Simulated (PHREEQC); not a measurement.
Consider water at 25 °C with 0.035 mol H2SO4, 0.007 mol LiCl and 0.0019 mol MgSO4 per kg of water. Closed to the air; pH follows from the charge balance.

The numbers come from PHREEQC with the ion-association model, wateq4f.dat.

Each row changes one thing in this solution. No solid was allowed to form.

| case | pH | ionic strength (mol/kgw) | HSO4- (mol/kgw) | SO4-2 (mol/kgw) | Mg+2 (mol/kgw) | MgSO4 (mol/kgw) | SI of Epsomite (MgSO4:7H2O) | SI of Brucite (Mg(OH)2) |
|---|---|---|---|---|---|---|---|---|
| as made | 1.41 | 0.0688 | 0.0239 | 0.0121 | 0.00125 | 0.000655 | -3.41 | -17.27 |
| LiCl from 0.007 to 0.0014 mol/kgw | 1.41 | 0.0629 | 0.0242 | 0.0120 | 0.00123 | 0.000673 | -3.40 | -17.27 |
| LiCl from 0.007 to 0.07 mol/kgw | 1.41 | 0.134 | 0.0220 | 0.0130 | 0.00138 | 0.000521 | -3.51 | -17.31 |
| 0.0043 mol/kgw Na2SO4 added | 1.43 | 0.0770 | 0.0259 | 0.0142 | 0.00121 | 0.000694 | -3.39 | -17.25 |
| 0.0012 mol/kgw Ca(OH)2 added | 1.43 | 0.0695 | 0.0233 | 0.0123 | 0.00124 | 0.000660 | -3.41 | -17.24 |
| LiCl replaced by HCl at the same molality | 1.36 | 0.0669 | 0.0251 | 0.0112 | 0.00127 | 0.000627 | -3.43 | -17.36 |
| diluted 2-fold with water | 1.67 | 0.0384 | 0.0100 | 0.00805 | 0.000642 | 0.000308 | -3.74 | -16.99 |
| temperature from 25 to 75 °C | 1.48 | 0.0547 | 0.0308 | 0.00523 | 0.00114 | 0.000759 | -4.12 | -14.32 |

Complexes and solids missing from the database can't appear. Away from 25 °C the constants follow the database's enthalpies or fits; those with neither stay at their 25 °C values.
